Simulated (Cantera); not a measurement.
Premixed flame

A freely propagating, adiabatic, planar premixed flame of 7.13 % C2H4, 19.5 % O2, 73.4 % N2, equivalence ratio 1.1, unburnt at 375 K and 0.138 atm; mixture-averaged transport, grid criteria slope 0.08 and curve 0.16, no radiation.

Detailed kinetics in Cantera: GRI-Mech 3.0 (53 species, 325 reactions). GRI-Mech 3.0 was tuned for natural gas; its chemistry of ethylene as a main component is partial and can be far from experiment. Burning velocities carry a grid error of a few per cent, more on coarse grids.

```csv
z (mm),T (K),u (m/s),x C2H4,x O2,x CH4,x H2O2,x CH2,x CH3
-4.65,375,1.49,0.0713,0.195,<1e-8,<1e-8,<1e-8,<1e-8
-3.10,375,1.49,0.0712,0.194,1.34e-7,1.08e-8,<1e-8,1.30e-8
-2.33,376,1.49,0.0711,0.194,1.35e-6,1.21e-7,<1e-8,1.01e-7
-1.55,386,1.54,0.0707,0.193,2.58e-5,2.43e-6,<1e-8,1.52e-6
-0.776,697,2.84,0.0600,0.170,0.000715,2.55e-5,2.58e-6,0.000363
-0.388,1164,4.85,0.0369,0.128,0.00112,2.93e-5,2.32e-5,0.00107
0,1590,6.75,0.0116,0.0820,0.000701,3.36e-6,8.27e-5,0.00120
0.388,1826,7.82,0.00146,0.0509,0.000195,2.48e-7,7.77e-5,0.000431
0.776,1898,8.14,7.98e-5,0.0354,2.79e-5,6.57e-8,1.52e-5,5.70e-5
1.55,1926,8.23,1.04e-7,0.0251,2.50e-7,4.86e-8,7.39e-8,3.26e-7
3.10,1948,8.28,<1e-8,0.0209,<1e-8,4.50e-8,<1e-8,<1e-8
6.21,1969,8.34,<1e-8,0.0195,<1e-8,4.12e-8,<1e-8,<1e-8
12.4,2000,8.45,<1e-8,0.0186,<1e-8,3.65e-8,<1e-8,<1e-8
```
x: mole fraction of selected species; z is measured from the peak of heat release.

```
Item                        Result
------------------------  --------
laminar burning velocity  149 cm/s
thermal thickness          1.55 mm
peak x(CH4)                0.00113
peak x(H2O2)               3.17e-5
peak x(CH2)                9.88e-5
peak x(CH3)                0.00130
```
